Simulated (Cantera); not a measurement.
Mixture: C₂H₄ : O₂ : N₂ = 1 : 3.09 : 11.6 (molar parts), equivalence ratio 0.97, at 12800 Torr, adiabatic and at constant volume. Ignition delay is the time to a rise of 400 K.

Cantera simulation using GRI-Mech 3.0 (53 species, 325 reactions); the numbers are that mechanism's predictions, not measurements. GRI-Mech 3.0 was tuned for natural gas; its chemistry of ethylene as a main component is partial and can be far from experiment. The pressure lies above the range GRI-Mech 3.0 was tuned for (to about 10 atm).

Q: What does this change do: pressure from 12800 Torr to 22500 Torr?

A: 
```
quantity                                                before       after
--------------------------------------------------  ----------  ----------
delay at 1025 K                                        31.1 ms     14.7 ms
delay at 1100 K                                        8.65 ms     5.91 ms
delay at 1175 K                                        1.82 ms     1.60 ms
delay at 1250 K                                       0.337 ms    0.365 ms
delay at 1325 K                                        70.4 µs     82.9 µs
delay at 1400 K                                        17.6 µs     21.5 µs
apparent activation energy between 1250 and 1400 K  290 kJ/mol  270 kJ/mol
```
